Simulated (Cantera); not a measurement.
A closed system holds: 1 mol SiC, 0.0023 mol H2O, 62 mol N2, 0.048 mol N2O.

Equilibrium computed with Cantera from the NASA thermochemical tables; the gas is ideal and each condensed phase is pure. Candidate condensed phases: C, C6H6, C7H8, C8H18, H2O, Si, SiC, SiO2, Si2N2O, Si3N4; 151 gas species. Mutual solubility and eutectic melting of coexisting phases are not modelled. The numbers say what is thermodynamically allowed, not how fast it happens.

Problem. What condenses at these points (T in K, P in Pa): (1573, 1000000); (1823, 0.75); (1473, 18000); (1673, 2400); (1873, 1000000); (1373, 0.75); (1673, 0.75); (1823, 5.6)?

Solution. 
```csv
T (K),P in Pa,condensed phases,Si condensed (%)
1573,1000000,C + Si2N2O + Si3N4,100.0
1823,0.75,C,0.0
1473,18000,C + Si2N2O + Si3N4,100.0
1673,2400,SiC + Si3N4,98.8
1873,1000000,C + Si3N4,100.0
1373,0.75,SiC,97.5
1673,0.75,SiC,94.9
1823,5.6,C + SiC,86.3
```
